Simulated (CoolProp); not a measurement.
A single-stage vapour-compression cycle with the fluid: evaporating at 286.15 K (dew point), condensing at 314.15 K (bubble point), superheat 8 K, subcooling 0 K, compressor efficiency 0.7, no pressure losses. The same conditions are run with several fluids, on thermodynamics alone (safety and materials aside).

The numbers come from the reference Helmholtz-energy equation of state of each fluid (R1234ze(E): Thol 2016; cyclopropane: Polt 1992; R1234yf: Lemmon 2022; R115: Lemmon 2016; R236FA: Pan 2012; R152A: Outcalt 1996) in CoolProp. The equations of Platzer and Polt are older, rougher fits.

```json
[
 {"fluid": "R1234ze(E)", "cooling COP": "6.13", "pressure ratio": "2.31", "discharge temperature (K)": "327.0", "refrigerating effect (kJ/kg)": "144", "volumetric capacity (kJ/m³)": "2510"},
 {"fluid": "cyclopropane", "cooling COP": "6.29", "pressure ratio": "2.11", "discharge temperature (K)": "341.4", "refrigerating effect (kJ/kg)": "368", "volumetric capacity (kJ/m³)": "3610"},
 {"fluid": "R1234yf", "cooling COP": "5.93", "pressure ratio": "2.17", "discharge temperature (K)": "325.1", "refrigerating effect (kJ/kg)": "123", "volumetric capacity (kJ/m³)": "3130"},
 {"fluid": "R115", "cooling COP": "5.59", "pressure ratio": "2.07", "discharge temperature (K)": "322.2", "refrigerating effect (kJ/kg)": "76.6", "volumetric capacity (kJ/m³)": "3680"},
 {"fluid": "R236FA", "cooling COP": "6.19", "pressure ratio": "2.52", "discharge temperature (K)": "322.8", "refrigerating effect (kJ/kg)": "124", "volumetric capacity (kJ/m³)": "1470"},
 {"fluid": "R152A", "cooling COP": "6.24", "pressure ratio": "2.27", "discharge temperature (K)": "339.1", "refrigerating effect (kJ/kg)": "252", "volumetric capacity (kJ/m³)": "3100"}
]
```
